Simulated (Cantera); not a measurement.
Gas-phase reforming

An isothermal, constant-pressure homogeneous reactor starts with 70.9 % CH4, 29.1 % CO2, at 1775 K and 0.850 bar.

Detailed kinetics in Cantera: GRI-Mech 3.0 (53 species, 325 reactions). GRI-Mech 3.0 stops at C3 and has no aromatics, soot or wall deposition, so with more carbon than oxygen in the feed, carbon stays in small species such as C2H2 where larger ones or solid carbon would form.

```csv
t (s),x CH4,x CO2,x HO2,x H2O2,x C2H2,x CH2CO
3.00e-6,0.709,0.291,<1e-12,<1e-12,6.82e-11,<1e-12
2.01e-5,0.707,0.291,<1e-12,<1e-12,2.69e-7,1.41e-11
0.000134,0.684,0.288,<1e-12,<1e-12,0.000370,9.20e-9
0.000896,0.468,0.248,<1e-12,<1e-12,0.0472,3.57e-6
0.00599,0.167,0.129,<1e-12,<1e-12,0.152,3.65e-5
0.0401,0.0322,0.0151,<1e-12,1.24e-12,0.177,6.22e-5
0.268,0.0164,0.00591,<1e-12,<1e-12,0.128,1.60e-5
1.79,0.00880,0.000113,<1e-12,<1e-12,0.100,7.30e-7
12.0,0.00861,1.83e-7,<1e-12,<1e-12,0.0999,5.14e-7
80.0,0.00861,1.83e-7,<1e-12,<1e-12,0.0999,5.14e-7
```
x: mole fraction; the columns are a selection and need not sum to one.

Equilibrium at this temperature and pressure: CH4 0.00861, CO2 1.84e-7, HO2 <1e-12, H2O2 <1e-12, C2H2 0.0999, CH2CO 5.14e-7 (gas phase only).
